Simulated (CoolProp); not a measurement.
A simple Rankine cycle with diethyl ether: condensing at 303.15 K, boiler at 0.914 MPa, turbine inlet 403.4 K, turbine efficiency 0.9, pump efficiency 0.7, no recuperator. Each further row changes one setting.

Values from CoolProp's reference Helmholtz-energy equation of state, Thol 2014.

```
case                             thermal efficiency (%)  net work (kJ/kg)  heat in (kJ/kg)  turbine exit temperature (K)  volume ratio over the turbine
-------------------------------  ----------------------  ----------------  ---------------  ----------------------------  -----------------------------
as stated                                    (withheld)        (withheld)              520                         347.0                           10.7
turbine inlet 423.4 K                              15.2              86.0              564                         367.8                     (withheld)
condensing temperature 295.15 K                    16.8              90.2              538                    (withheld)                           14.3
boiler pressure 0.64 MPa                           13.4              71.0              530                         357.5                           7.23
turbine efficiency 0.8                       (withheld)              71.0              520                         351.9                     (withheld)
```

Fill in the missing entries.


- as stated, thermal efficiency (%): 15.4
- as stated, net work (kJ/kg): 80.1
- turbine inlet 423.4 K, volume ratio over the turbine: 10.4
- condensing temperature 295.15 K, turbine exit temperature (K): 340.8
- turbine efficiency 0.8, thermal efficiency (%): 13.7
- turbine efficiency 0.8, volume ratio over the turbine: 10.9
